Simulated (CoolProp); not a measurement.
R1234ze(Z) at 344.05 K and 2.31 MPa is throttled through a valve to 0.631 MPa with no heat exchange. Each further row changes one setting.

The numbers come from the reference Helmholtz-energy equation of state, Akasaka 2019 in CoolProp.

| case | temperature change (K) | final phase | final density (kg/m³) |
|---|---|---|---|
| as stated | -3.3 | two-phase, vapour fraction 0.027 | 569 |
| outlet pressure 0.189 MPa | -44.1 | two-phase, vapour fraction 0.291 | 31.6 |
| outlet pressure 0.82 MPa | -0.0 | liquid | 1090 |
